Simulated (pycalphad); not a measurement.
All values are pycalphad results on the COST 507 light-alloy database (1999) (1 atm), not direct measurements. The data set is of 1999 and partly superseded. Amounts are mole fractions of atoms.

Question: Give the equilibrium state of Hf-0.8734B (wt.%) at 2050 K.

Answer: 
```
T = 2050.00 K, P = 101325 Pa, N = 1 mol of atoms
G = -159375 J/mol, H = 35726 J/mol, S = 95.17 J/(mol K)  (SER reference)
chemical potentials (J/mol): Hf -152627, B -205762
phase             fraction      x(Hf)       x(B)
HCP_A3              0.7680     0.9857     0.0143
BM                  0.2320     0.5000     0.5000
```

Question: Give the equilibrium state of Hf-0.8734B (wt.%) at 2150 K.

Answer: bcc, fraction 0.761, with 0.06 B wt.%; BM, fraction 0.239, with 5.7 B wt.%.

Database names, with the compositions (at.%) that they take in these runs: BM: Hf 50 B 50. HCP_A3 is hcp.
